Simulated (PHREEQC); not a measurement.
PHREEQC input (ion-association model, phreeqc.dat):

```
SOLUTION 1
  temp 25
  units mmol/kgw
  pH 7 charge
  F 34.556
  N(-3) 17
  Si 0.036
  B 0.085
END
```

Output (species under 1e-08 mol/kgw left out):

```
Initial solution 1.

-----------------------------Solution composition------------------------------

	Elements           Molality       Moles

	B                 8.500e-05   8.500e-05
	F                 3.456e-02   3.456e-02
	N(-3)             1.700e-02   1.700e-02
	Si                3.600e-05   3.600e-05

----------------------------Description of solution----------------------------

                                       pH  =   3.150      Charge balance
                                       pe  =   4.000
    Specific Conductance (µS/cm,  25°C)  = 2241
                        Density (g/cm³)  =   0.99752
                               Volume (L)  =   1.00347
                        Activity of water  =   0.999
                 Ionic strength (mol/kgw)  =   1.783e-02
                       Mass of water (kg)  =   1.000e+00
                 Total alkalinity (eq/kg)  =  -1.756e-02
                       Temperature (°C)  =  25.00
                  Electrical balance (eq)  =   5.164e-18
 Percent error, 100*(Cat-|An|)/(Cat+|An|)  =   0.00
                               Iterations  =  11
                                  Total H  = 1.110976e+02
                                  Total O  = 5.550622e+01

----------------------------Distribution of species----------------------------

                                               Log       Log       Log    mole V
   Species          Molality    Activity  Molality  Activity     Gamma  cm³/mol

   H+              7.929e-04   7.086e-04    -3.101    -3.150    -0.049      0.00
   H2O             5.551e+01   9.991e-01     1.744    -0.000     0.000     18.07
B             8.500e-05
   BF4-            8.283e-05   7.258e-05    -4.082    -4.139    -0.057     (0)
   BF3OH-          1.972e-06   1.728e-06    -5.705    -5.762    -0.057     (0)
   BF2(OH)2-       1.745e-07   1.529e-07    -6.758    -6.816    -0.057     (0)
   H3BO3           2.382e-08   2.392e-08    -7.623    -7.621     0.002     39.23
F             3.456e-02
   F-              1.665e-02   1.454e-02    -1.779    -1.838    -0.059     -1.22
   HF              1.538e-02   1.545e-02    -1.813    -1.811     0.002     12.50
   HF2-            9.832e-04   8.615e-04    -3.007    -3.065    -0.057     22.16
   BF4-            8.283e-05   7.258e-05    -4.082    -4.139    -0.057     (0)
   SiF6-2          3.600e-05   2.152e-05    -4.444    -4.667    -0.223     42.96
   BF3OH-          1.972e-06   1.728e-06    -5.705    -5.762    -0.057     (0)
   BF2(OH)2-       1.745e-07   1.529e-07    -6.758    -6.816    -0.057     (0)
N(-3)         1.700e-02
   NH4+            1.700e-02   1.476e-02    -1.770    -1.831    -0.061     18.05
   NH3             1.182e-08   1.187e-08    -7.927    -7.926     0.002     24.42
Si            3.600e-05
   SiF6-2          3.600e-05   2.152e-05    -4.444    -4.667    -0.223     42.96

------------------------------Saturation indices-------------------------------

  Phase               SI** log IAP   log K(298 K,   1 atm)

  Chalcedony       -7.67    -11.22   -3.55  SiO2
  H2(g)           -14.35    -17.45   -3.10  H2
  H2O(g)           -1.50     -0.00    1.50  H2O
  NH3(g)           -9.72     -7.93    1.80  NH3
  O2(g)           -54.59    -57.48   -2.89  O2
  Quartz           -7.24    -11.22   -3.98  SiO2
  SiO2(a)          -8.51    -11.22   -2.71  SiO2

**For a gas, SI = log10(fugacity). Fugacity = pressure * phi / 1 atm.
  For ideal gases, phi = 1.
```

This is a speciation only: nothing precipitates in the calculation. SiF6-2 is the database's only silicon fluoride. Real BF4- forms and hydrolyses slowly; the run takes it at equilibrium. Rows of some solids may be left out of the saturation table. The pe isn't typed and stays at its default of 4, so the indices of metals, sulfur and redox gases mean little. The printed conductance leaves out ions that have no diffusion coefficient in the database.
